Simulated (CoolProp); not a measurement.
The fluid at 132.66 K and 0.87 MPa is throttled through a valve to 0.595 MPa with no heat exchange. The same conditions are run with several fluids, on thermodynamics alone (safety and materials aside).

Computed with CoolProp (reference Helmholtz-energy equation of state of each fluid (isohexane: Lemmon 2006; ethane: Bücker 2006; propylene: Lemmon 2013; isopentane: Lemmon 2006; propane: Lemmon 2009)).

```json
[
 {"fluid": "isohexane", "temperature change (K)": "+0.2", "final density (kg/m³)": "___"},
 {"fluid": "ethane", "temperature change (K)": "+0.1", "final density (kg/m³)": "___"},
 {"fluid": "propylene", "temperature change (K)": "+0.1", "final density (kg/m³)": "717"},
 {"fluid": "isopentane", "temperature change (K)": "+0.2", "final density (kg/m³)": "___"},
 {"fluid": "propane", "temperature change (K)": "+0.2", "final density (kg/m³)": "___"}
]
```

Task: Fill in the missing entries.

Result: 
- isohexane, final density (kg/m³): 795
- ethane, final density (kg/m³): 605
- isopentane, final density (kg/m³): 769
- propane, final density (kg/m³): 685
